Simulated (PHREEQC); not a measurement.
Make-up at 25 °C: 0.0013 mol KOH per kg of water. Closed to the air; pH follows from the charge balance.

The numbers come from PHREEQC with the ion-association model, wateq4f.dat.

Each row changes one thing in this solution. This is a speciation only: nothing precipitates in the calculation.

```json
[
 {"case": "as made", "pH": "11.10", "ionic strength (mol/kgw)": "0.00130"},
 {"case": "0.0017 mol/kgw NaAsO2 added", "pH": "___", "ionic strength (mol/kgw)": "0.00300"},
 {"case": "KOH from 0.0013 to 0.00013 mol/kgw", "pH": "10.11", "ionic strength (mol/kgw)": "0.000130"},
 {"case": "KOH replaced by KF at the same molality", "pH": "___", "ionic strength (mol/kgw)": "0.00130"},
 {"case": "7.1e-05 mol/kgw Cu(NO3)2 added", "pH": "11.04", "ionic strength (mol/kgw)": "0.00130"},
 {"case": "KOH from 0.0013 to 0.00026 mol/kgw", "pH": "10.41", "ionic strength (mol/kgw)": "0.000260"},
 {"case": "KOH replaced by K2HPO4 at the same molality", "pH": "9.08", "ionic strength (mol/kgw)": "0.00388"}
]
```

Task: Complete the blanks.

Result: 
- 0.0017 mol/kgw NaAsO2 added, pH: 11.09
- KOH replaced by KF at the same molality, pH: 7.22

Species that the database lacks are ignored. Some of these states are supersaturated (in Cu(OH)2, Tenorite (slow to form), for instance). The database's constant for dissolved Cu(OH)2 is higher than later reviews accept.
